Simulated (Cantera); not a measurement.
A Cantera script and what it prints.

```python
import numpy as np
import cantera as ct

gas_names = """
    CL CLO CL2 Fe FeCL FeCL2 FeCL3 FeO Fe(OH)2 Fe2CL4 Fe2CL6 H HCL HOCL HO2 H2 H2O H2O2 O OH O2 O3
""".split()
cond_names = """
    Fe(a) Fe(c) Fe(d) Fe(L) FeCL2(s) FeCL2(L) FeCL3(s) FeCL3(L) FeO(s) FeO(L) Fe(OH)2(s) Fe(OH)3(s)
    Fe2O3(s) Fe3O4(s) H2O(s) H2O(L)
""".split()


# ... load() reads the species with a 1 bar reference pressure and builds the phases ...
atoms = {
    'Fe2O3': {'Fe': 2, 'O': 3},
    'HCl': {'H': 1, 'CL': 1},
    'O2': {'O': 2},
}
top_T = {'Fe2O3(s)': 1830, 'Fe3O4(s)': 1870}  # K; cautious upper limits of use, not melting points


# ... equilibrate(T, P, feed) seeds the gas with the atoms and calls Mixture.equilibrate('TP', solver="vcs", rtol=1e-11, max_steps=5000) ...
results = []
feed = {'Fe2O3': 1, 'HCl': 0.04, 'O2': 0.76}  # mol
for P in [1000, 2200, 4600, 10000, 22000, 46000, 100000, 220000, 460000, 1000000]:
    for T in [775, 875, 975, 1075, 1175, 1275, 1375, 1475, 1575, 1675]:
        mix = equilibrate(T, P, feed)
        results.append((T, P, feed, dict(zip(mix.species_names, mix.species_moles))))

for T, P, feed, n in results:
    print(f"{T:7g} {P:10.4g}  " + (" + ".join(c for c in cond_names if n.get(c, 0) > 1e-12) or "gas only"))
```

It prints:

```
    775       1000  Fe2O3(s)
    875       1000  Fe2O3(s)
    975       1000  Fe2O3(s)
   1075       1000  Fe2O3(s)
   1175       1000  Fe2O3(s)
   1275       1000  Fe2O3(s)
   1375       1000  Fe2O3(s)
   1475       1000  Fe2O3(s)
   1575       1000  Fe3O4(s)
   1675       1000  Fe3O4(s)
    775       2200  Fe2O3(s)
    875       2200  Fe2O3(s)
    975       2200  Fe2O3(s)
   1075       2200  Fe2O3(s)
   1175       2200  Fe2O3(s)
   1275       2200  Fe2O3(s)
   1375       2200  Fe2O3(s)
   1475       2200  Fe2O3(s)
   1575       2200  Fe3O4(s)
   1675       2200  Fe3O4(s)
    775       4600  Fe2O3(s)
    875       4600  Fe2O3(s)
    975       4600  Fe2O3(s)
   1075       4600  Fe2O3(s)
   1175       4600  Fe2O3(s)
   1275       4600  Fe2O3(s)
   1375       4600  Fe2O3(s)
   1475       4600  Fe2O3(s)
   1575       4600  Fe2O3(s)
   1675       4600  Fe3O4(s)
    775      1e+04  Fe2O3(s)
    875      1e+04  Fe2O3(s)
    975      1e+04  Fe2O3(s)
   1075      1e+04  Fe2O3(s)
   1175      1e+04  Fe2O3(s)
   1275      1e+04  Fe2O3(s)
   1375      1e+04  Fe2O3(s)
   1475      1e+04  Fe2O3(s)
   1575      1e+04  Fe2O3(s)
   1675      1e+04  Fe3O4(s)
    775    2.2e+04  Fe2O3(s)
    875    2.2e+04  Fe2O3(s)
    975    2.2e+04  Fe2O3(s)
   1075    2.2e+04  Fe2O3(s)
   1175    2.2e+04  Fe2O3(s)
   1275    2.2e+04  Fe2O3(s)
   1375    2.2e+04  Fe2O3(s)
   1475    2.2e+04  Fe2O3(s)
   1575    2.2e+04  Fe2O3(s)
   1675    2.2e+04  Fe3O4(s)
    775    4.6e+04  Fe2O3(s)
    875    4.6e+04  Fe2O3(s)
    975    4.6e+04  Fe2O3(s)
   1075    4.6e+04  Fe2O3(s)
   1175    4.6e+04  Fe2O3(s)
   1275    4.6e+04  Fe2O3(s)
   1375    4.6e+04  Fe2O3(s)
   1475    4.6e+04  Fe2O3(s)
   1575    4.6e+04  Fe2O3(s)
   1675    4.6e+04  Fe2O3(s)
    775      1e+05  Fe2O3(s)
    875      1e+05  Fe2O3(s)
    975      1e+05  Fe2O3(s)
   1075      1e+05  Fe2O3(s)
   1175      1e+05  Fe2O3(s)
   1275      1e+05  Fe2O3(s)
   1375      1e+05  Fe2O3(s)
   1475      1e+05  Fe2O3(s)
   1575      1e+05  Fe2O3(s)
   1675      1e+05  Fe2O3(s)
    775    2.2e+05  Fe2O3(s)
    875    2.2e+05  Fe2O3(s)
    975    2.2e+05  Fe2O3(s)
   1075    2.2e+05  Fe2O3(s)
   1175    2.2e+05  Fe2O3(s)
   1275    2.2e+05  Fe2O3(s)
   1375    2.2e+05  Fe2O3(s)
   1475    2.2e+05  Fe2O3(s)
   1575    2.2e+05  Fe2O3(s)
   1675    2.2e+05  Fe2O3(s)
    775    4.6e+05  Fe2O3(s)
    875    4.6e+05  Fe2O3(s)
    975    4.6e+05  Fe2O3(s)
   1075    4.6e+05  Fe2O3(s)
   1175    4.6e+05  Fe2O3(s)
   1275    4.6e+05  Fe2O3(s)
   1375    4.6e+05  Fe2O3(s)
   1475    4.6e+05  Fe2O3(s)
   1575    4.6e+05  Fe2O3(s)
   1675    4.6e+05  Fe2O3(s)
    775      1e+06  Fe2O3(s)
    875      1e+06  Fe2O3(s)
    975      1e+06  Fe2O3(s)
   1075      1e+06  Fe2O3(s)
   1175      1e+06  Fe2O3(s)
   1275      1e+06  Fe2O3(s)
   1375      1e+06  Fe2O3(s)
   1475      1e+06  Fe2O3(s)
   1575      1e+06  Fe2O3(s)
   1675      1e+06  Fe2O3(s)
```

These are equilibrium values from Cantera (NASA tables, ideal gas, pure condensed phases), not measurements of a reactor. Condensed phases not in the tables: FeOCl.
